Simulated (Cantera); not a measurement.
Cantera with NASA thermochemical tables; ideal gases at 1 bar, condensed phases pure. Values are per mole of reaction as written; species without (g) are pure solids or liquids, kept so even where they would boil at 1 bar. TiO: taken at fixed stoichiometry.

Question: Between 450 and 1650 K, where is each reaction favourable under standard conditions?
- Ti3O5 + 2 NO(g) → 2 NO2(g) + 3 TiO
- N2O(g) + 3 Ti2O3 → 2 N(g) + 2 Ti3O5
- N2O(g) + 3 Ti2O3 → N2(g) + 2 Ti3O5

Answer: 
- Ti3O5 + 2 NO(g) → 2 NO2(g) + 3 TiO: ΔG° is 703 kJ at 450 K and 708 kJ at 1650 K; it stays positive (K < 1). ΔH° is 717 kJ and ΔS° 6 J/K at 1650 K.
- N2O(g) + 3 Ti2O3 → 2 N(g) + 2 Ti3O5: ΔG° is 456 kJ at 450 K and 283 kJ at 1650 K; it stays positive (K < 1). ΔH° is 504 kJ and ΔS° 134 J/K at 1650 K.
- N2O(g) + 3 Ti2O3 → N2(g) + 2 Ti3O5: ΔG° is -437 kJ at 450 K and -456 kJ at 1650 K; it stays negative (K > 1). ΔH° is -454 kJ and ΔS° 1 J/K at 1650 K.
